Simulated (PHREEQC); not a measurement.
City or well water (model solution)

Model water analysis in mmol/kgw, 45 °C, pH 6.21, pe 0.4:

| constituent | mmol/kgw |
|---|---|
| Na | 0.418 |
| K | 1.34 |
| Ca | 0.51 |
| Mg | 0.266 |
| Cl | 1.93 |
| S(6) | 0.404 |
| Alkalinity (meq/kgw) | 0.515 |
| B | 0.000654 |
| Sr | 0.0147 |
| Ba | 0.000421 |
| F | 0.000489 |
| Fe(2) | 0.0829 |
| Zn | 0.00341 |

Valence states are taken as typed.

All values are PHREEQC results (ion-association model, wateq4f.dat), not measurements.

Each row changes one thing in this solution. This is a speciation only: nothing precipitates in the calculation.

```tsv
case	ionic strength (mol/kgw)	CO2 (mol/kgw)	HCO3- (mol/kgw)	Ca+2 (mol/kgw)	SO4-2 (mol/kgw)	Mg+2 (mol/kgw)	SI of Barite (BaSO4)	SI of Siderite (FeCO3)
as made	0.00446	0.000566	0.000508	0.000484	0.000354	0.000246	-0.40	-0.55
temperature from 45 to 70 °C at the same typed pH	0.00440	0.000588	0.000506	0.000481	0.000339	0.000236	-0.60	-0.38
all concentrations times 3 at the same typed pH	0.0129	0.00159	0.00149	0.00139	0.000939	0.000691	+0.31	+0.26
pH from 6.21 to 6.51 at the same alkalinity	0.00446	0.000283	0.000507	0.000484	0.000354	0.000246	-0.40	-0.25
```

Some of these states are supersaturated (in Siderite, Barite, for instance). Away from 25 °C the constants follow the database's enthalpies or fits; those with neither stay at their 25 °C values. Real BF4- forms and hydrolyses slowly; the run takes it at equilibrium. Fluoro complexes past AlF4- and FeF3 are missing from the database.
